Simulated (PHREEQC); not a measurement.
Part of a PHREEQC output (ion-association model, wateq4f.dat) (species under 1e-09 mol/kgw left out):

```
Initial solution 1.

-----------------------------Solution composition------------------------------

	Elements           Molality       Moles

	Cl                7.204e-02   7.204e-02
	Cu(2)             3.600e-02   3.600e-02
	Mn(2)             1.800e-03   1.800e-03
	Na                6.200e-03   6.200e-03
	S(6)              4.900e-03   4.900e-03

----------------------------Description of solution----------------------------

                                       pH  =   3.999      Charge balance
                                       pe  =   4.000
                        Activity of water  =   0.998
                 Ionic strength (mol/kgw)  =   9.201e-02
                       Mass of water (kg)  =   1.000e+00
                 Total alkalinity (eq/kg)  =  -3.600e-05
                       Temperature (°C)  =  75.00
                  Electrical balance (eq)  =   3.196e-14
 Percent error, 100*(Cat-|An|)/(Cat+|An|)  =   0.00
                               Iterations  =   8
                                  Total H  = 1.110127e+02
                                  Total O  = 5.552594e+01

----------------------------Distribution of species----------------------------

                                               Log       Log       Log    mole V
   Species          Molality    Activity  Molality  Activity     Gamma  cm³/mol

   H+              1.229e-04   1.001e-04    -3.910    -3.999    -0.089      0.00
   OH-             2.601e-09   1.946e-09    -8.585    -8.711    -0.126     (0)
   H2O             5.551e+01   9.982e-01     1.744    -0.001     0.000     18.48
Cl            7.204e-02
   Cl-             6.021e-02   4.518e-02    -1.220    -1.345    -0.125     (0)
   CuCl+           1.106e-02   8.362e-03    -1.956    -2.078    -0.122     (0)
   CuCl2           3.156e-04   3.223e-04    -3.501    -3.492     0.009     (0)
   MnCl+           1.321e-04   1.018e-04    -3.879    -3.992    -0.113     (0)
   MnCl2           1.965e-06   2.007e-06    -5.707    -5.697     0.009     (0)
   CuCl3-          1.460e-07   1.103e-07    -6.836    -6.957    -0.122     (0)
   MnCl3-          3.242e-08   2.498e-08    -7.489    -7.602    -0.113     (0)
Cu(2)         3.600e-02
   Cu+2            2.245e-02   8.448e-03    -1.649    -2.073    -0.424     (0)
   CuCl+           1.106e-02   8.362e-03    -1.956    -2.078    -0.122     (0)
   CuSO4           2.046e-03   2.090e-03    -2.689    -2.680     0.009     (0)
   CuCl2           3.156e-04   3.223e-04    -3.501    -3.492     0.009     (0)
   Cu2(OH)2+2      6.332e-05   2.179e-05    -4.198    -4.662    -0.463     (0)
   CuOH+           1.114e-06   8.423e-07    -5.953    -6.075    -0.122     (0)
   CuCl3-          1.460e-07   1.103e-07    -6.836    -6.957    -0.122     (0)
   Cu(OH)2         1.718e-08   1.755e-08    -7.765    -7.756     0.009     (0)
Mn(2)         1.800e-03
   Mn+2            1.469e-03   5.530e-04    -2.833    -3.257    -0.424     (0)
   MnSO4           1.964e-04   2.006e-04    -3.707    -3.698     0.009     (0)
   MnCl+           1.321e-04   1.018e-04    -3.879    -3.992    -0.113     (0)
   MnCl2           1.965e-06   2.007e-06    -5.707    -5.697     0.009     (0)
   MnCl3-          3.242e-08   2.498e-08    -7.489    -7.602    -0.113     (0)
   MnOH+           6.034e-09   4.648e-09    -8.219    -8.333    -0.113     (0)
Na            6.200e-03
   Na+             6.164e-03   4.734e-03    -2.210    -2.325    -0.115     (0)
   NaSO4-          3.617e-05   2.806e-05    -4.442    -4.552    -0.110     (0)
S(6)          4.900e-03
   SO4-2           2.581e-03   9.013e-04    -2.588    -3.045    -0.457     (0)
   CuSO4           2.046e-03   2.090e-03    -2.689    -2.680     0.009     (0)
   MnSO4           1.964e-04   2.006e-04    -3.707    -3.698     0.009     (0)
   HSO4-           4.086e-05   3.119e-05    -4.389    -4.506    -0.117     (0)
   NaSO4-          3.617e-05   2.806e-05    -4.442    -4.552    -0.110     (0)

------------------------------Saturation indices-------------------------------

  Phase               SI** log IAP   log K(348 K,   1 atm)

  Antlerite        -1.56      6.73    8.29  Cu3(OH)4SO4
  Atacamite         1.13      6.50    5.37  Cu2(OH)3Cl
  Birnessite      -22.86     20.74   43.60  MnO2
  Brochantite      -2.69     12.65   15.34  Cu4(OH)6SO4
  Chalcanthite     -2.63     -5.12   -2.49  CuSO4:5H2O
  Cu(OH)2          -1.11      5.92    7.03  Cu(OH)2
  CuOCuSO4         -6.98      0.81    7.79  CuO:CuSO4
  CuSO4            -6.22     -5.12    1.10  CuSO4
  H2(g)           -16.00    -19.33   -3.34  H2
  H2O(g)           -0.40     -0.00    0.40  H2O
  Halite           -5.35     -3.67    1.68  NaCl
  Hausmannite     -20.21     30.22   50.44  Mn3O4
  Langite           0.03     12.65   12.62  Cu4(OH)6SO4:H2O
  Manganite       -12.60     12.74   25.34  MnOOH
  Melanothallite   -7.20     -4.76    2.43  CuCl2
  Mirabilite       -8.59     -7.70    0.88  Na2SO4:10H2O
  MnCl2:4H2O      -10.49     -5.95    4.54  MnCl2:4H2O
  MnSO4            -7.34     -6.30    1.04  MnSO4
  Nsutite         -21.82     20.74   42.56  MnO2
  O2(g)           -36.80    -39.89   -3.10  O2
  Pyrochroite     -10.46      4.74   15.20  Mn(OH)2
  Pyrolusite      -13.79     20.74   34.53  MnO2
  Tenorite         -0.09      5.92    6.02  CuO
  Thenardite       -7.46     -7.69   -0.24  Na2SO4

**For a gas, SI = log10(fugacity). Fugacity = pressure * phi / 1 atm.
  For ideal gases, phi = 1.
```

Problem. What share of the S does its main species hold, and what mean charge does dissolved S carry?

Solution. SO4-2 holds 53 % of the S; over all its species the charge per S is -1.07.

This is a speciation only: nothing precipitates in the calculation. Examples of supersaturated solids here: Atacamite. Others may be too. Species that the database lacks are ignored. Constants without temperature data keep their 25 °C values here. Rows of some solids may be left out of the saturation table. The pe isn't typed and stays at its default of 4, so the indices of metals, sulfur and redox gases mean little. Solids whose constants lack an enthalpy keep their 25 °C log K in the table.
